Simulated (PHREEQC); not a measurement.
Part of a PHREEQC output (ion-association model, wateq4f.dat) (species under 1e-09 mol/kgw left out):

```
Initial solution 1.

-----------------------------Solution composition------------------------------

	Elements           Molality       Moles

	N(-3)             1.200e-02   1.200e-02
	S(-2)             1.200e-02   1.200e-02

----------------------------Description of solution----------------------------

                                       pH  =   8.091      Charge balance
                                       pe  =   4.000
                        Activity of water  =   1.000
                 Ionic strength (mol/kgw)  =   1.129e-02
                       Mass of water (kg)  =   1.000e+00
                 Total alkalinity (eq/kg)  =   1.200e-02
                       Temperature (°C)  =  25.00
                  Electrical balance (eq)  =  -3.958e-12
 Percent error, 100*(Cat-|An|)/(Cat+|An|)  =  -0.00
                               Iterations  =   5
                                  Total H  = 1.110724e+02
                                  Total O  = 5.550622e+01

----------------------------Distribution of species----------------------------

                                               Log       Log       Log    mole V
   Species          Molality    Activity  Molality  Activity     Gamma  cm³/mol

   OH-             1.380e-06   1.235e-06    -5.860    -5.908    -0.048     (0)
   H+              8.910e-09   8.103e-09    -8.050    -8.091    -0.041      0.00
   H2O             5.551e+01   9.996e-01     1.744    -0.000     0.000     18.07
N(-3)         1.200e-02
   NH4+            1.129e-02   1.012e-02    -1.947    -1.995    -0.047     (0)
   NH3             7.120e-04   7.120e-04    -3.148    -3.148     0.000     (0)
S(-2)         1.200e-02
   HS-             1.129e-02   1.010e-02    -1.947    -1.996    -0.048     (0)
   H2S             7.136e-04   7.155e-04    -3.147    -3.145     0.001     (0)
   S-2             2.302e-07   1.505e-07    -6.638    -6.822    -0.185     (0)

------------------------------Saturation indices-------------------------------

  Phase               SI** log IAP   log K(298 K,   1 atm)

  H2(g)           -24.18    -27.33   -3.15  H2
  H2O(g)           -1.51     -0.00    1.51  H2O
  H2S(g)           -2.15     -3.15   -1.00  H2S
  NH3(g)           -4.92     -3.15    1.77  NH3
  O2(g)           -34.82    -37.71   -2.89  O2
  Sulfur           16.20      1.18  -15.03  S

**For a gas, SI = log10(fugacity). Fugacity = pressure * phi / 1 atm.
  For ideal gases, phi = 1.
```

Task: What share of the N does its main species hold, and what mean charge does dissolved N carry?

Result: NH4+ holds 94 % of the N; over all its species the charge per N is 0.94.

Precipitation was switched off in this run. Species that the database lacks are ignored. The polysulfide entries of wateq4f.dat were taken out for this run. Rows of some solids may be left out of the saturation table. The pe isn't typed and stays at its default of 4, so the indices of metals, sulfur and redox gases mean little.
